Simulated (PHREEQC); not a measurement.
Part of a PHREEQC output (ion-association model, phreeqc.dat) (species under 1e-09 mol/kgw left out):

```
Initial solution 1.

-----------------------------Solution composition------------------------------

	Elements           Molality       Moles

	F                 4.800e-01   4.800e-01
	Si                8.000e-02   8.000e-02

----------------------------Description of solution----------------------------

                                       pH  =   0.905      Charge balance
                                       pe  =   4.000
    Specific Conductance (µS/cm,  20°C)  = 37975
                        Density (g/cm³)  =   1.00617
                               Volume (L)  =   1.00543
                        Activity of water  =   0.996
                 Ionic strength (mol/kgw)  =   2.357e-01
                       Mass of water (kg)  =   1.000e+00
                 Total alkalinity (eq/kg)  =  -4.800e-01
                       Temperature (°C)  =  20.00
                  Electrical balance (eq)  =  -1.845e-13
 Percent error, 100*(Cat-|An|)/(Cat+|An|)  =  -0.00
                               Iterations  =  10
                                  Total H  = 1.111842e+02
                                  Total O  = 5.551208e+01

----------------------------Distribution of species----------------------------

                                               Log       Log       Log    mole V
   Species          Molality    Activity  Molality  Activity     Gamma  cm³/mol

   H+              1.571e-01   1.245e-01    -0.804    -0.905    -0.101      0.00
   H2O             5.551e+01   9.958e-01     1.744    -0.002     0.000     18.05
F             4.800e-01
   SiF6-2          7.853e-02   2.229e-02    -1.105    -1.652    -0.547     43.86
   HF              8.713e-03   9.199e-03    -2.060    -2.036     0.024     12.26
   F-              7.741e-05   5.384e-05    -4.111    -4.269    -0.158     -0.98
   HF2-            2.455e-06   1.822e-06    -5.610    -5.739    -0.130     22.22
Si            8.000e-02
   SiF6-2          7.853e-02   2.229e-02    -1.105    -1.652    -0.547     43.86
   H4SiO4          1.466e-03   1.548e-03    -2.834    -2.810     0.024     52.53

------------------------------Saturation indices-------------------------------

  Phase               SI** log IAP   log K(293 K,   1 atm)

  Chalcedony        0.80     -2.81   -3.61  SiO2
  H2(g)            -9.85    -12.94   -3.09  H2
  H2O(g)           -1.64     -0.00    1.63  H2O
  O2(g)           -65.30    -68.15   -2.85  O2
  Quartz            1.25     -2.81   -4.06  SiO2
  SiO2(a)          -0.05     -2.81   -2.75  SiO2

**For a gas, SI = log10(fugacity). Fugacity = pressure * phi / 1 atm.
  For ideal gases, phi = 1.
```

Q: What share of the Si does its main species hold, and what mean charge does dissolved Si carry?

A: SiF6-2 holds 98 % of the Si; over all its species the charge per Si is -1.96.

No solid was allowed to form. Saturation is exceeded, for instance for Quartz (slow to form), Chalcedony (slow to form); the values hold only as long as no solid forms. SiF6-2 is the database's only silicon fluoride. Rows of some solids may be left out of the saturation table. The pe isn't typed and stays at its default of 4, so the indices of metals, sulfur and redox gases mean little. The printed conductance leaves out ions that have no diffusion coefficient in the database.
